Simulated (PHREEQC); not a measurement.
Part of a PHREEQC output (ion-association model, wateq4f.dat) (species under 1e-09 mol/kgw left out):

```
Initial solution 1.

-----------------------------Solution composition------------------------------

	Elements           Molality       Moles

	Cs                1.200e-02   1.200e-02
	F                 2.920e-01   2.920e-01

----------------------------Description of solution----------------------------

                                       pH  =   2.075      Charge balance
                                       pe  =   4.000
                        Activity of water  =   0.996
                 Ionic strength (mol/kgw)  =   2.147e-02
                       Mass of water (kg)  =   1.000e+00
                 Total alkalinity (eq/kg)  =  -2.800e-01
                       Temperature (°C)  =  20.00
                  Electrical balance (eq)  =   5.865e-13
 Percent error, 100*(Cat-|An|)/(Cat+|An|)  =   0.00
                               Iterations  =   9
                                  Total H  = 1.112924e+02
                                  Total O  = 5.550622e+01

----------------------------Distribution of species----------------------------

                                               Log       Log       Log    mole V
   Species          Molality    Activity  Molality  Activity     Gamma  cm³/mol

   H+              9.469e-03   8.405e-03    -2.024    -2.075    -0.052      0.00
   H2O             5.551e+01   9.958e-01     1.744    -0.002     0.000     18.05
Cs            1.200e-02
   Cs+             1.200e-02   1.042e-02    -1.921    -1.982    -0.061     (0)
F             2.920e-01
   HF              1.402e-01   1.409e-01    -0.853    -0.851     0.002     (0)
   H2F2            6.151e-02   6.181e-02    -1.211    -1.209     0.002     (0)
   F-              1.414e-02   1.222e-02    -1.850    -1.913    -0.063     (0)
   HF2-            7.330e-03   6.333e-03    -2.135    -2.198    -0.063     (0)

------------------------------Saturation indices-------------------------------

  Phase               SI** log IAP   log K(293 K,   1 atm)

  H2(g)           -12.15    -15.28   -3.13  H2
  H2O(g)           -1.64     -0.00    1.64  H2O
  O2(g)           -60.61    -63.47   -2.85  O2

**For a gas, SI = log10(fugacity). Fugacity = pressure * phi / 1 atm.
  For ideal gases, phi = 1.
```

**Question.** What share of the F does its main species hold, and what mean charge does dissolved F carry?

**Answer.** HF holds 48 % of the F; over all its species the charge per F is -0.07.

No solid was allowed to form. wateq4f.dat counts part of the HF as a dimer, H2F2, which phreeqc.dat doesn't know; its constant is uncertain. Rows of some solids may be left out of the saturation table. The pe isn't typed and stays at its default of 4, so the indices of metals, sulfur and redox gases mean little.
